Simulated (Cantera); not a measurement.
Cantera with NASA thermochemical tables; ideal gases at 1 bar, condensed phases pure. Values are per mole of reaction as written; species without (g) are pure solids or liquids, kept so even where they would boil at 1 bar. VN, VO: taken at fixed stoichiometry.

VO₂(g) + V → 2 VO

```csv
T (K),ΔH° (kJ),ΔS° (J/K),ΔG° (kJ),log10 K
300,-630.9,-215.9,-566.1,98.57
575,-623.9,-199.7,-509.1,46.25
775,-618.2,-191.1,-470.1,31.68
975,…,…,…,…
1175,…,…,…,…
1375,-596.2,-170.4,-361.9,13.75
1575,-587.3,-164.4,-328.4,10.89
1775,…,…,…,…
```

Q: Some entries are withheld; supply them.

A: 
- 975, ΔH° (kJ): -611.7
- 975, ΔS° (J/K): -183.6
- 975, ΔG° (kJ): -432.6
- 975, log10 K: 23.18
- 1175, ΔH° (kJ): -604.3
- 1175, ΔS° (J/K): -176.8
- 1175, ΔG° (kJ): -396.6
- 1175, log10 K: 17.63
- 1775, ΔH° (kJ): -577.7
- 1775, ΔS° (J/K): -158.7
- 1775, ΔG° (kJ): -296.1
- 1775, log10 K: 8.71
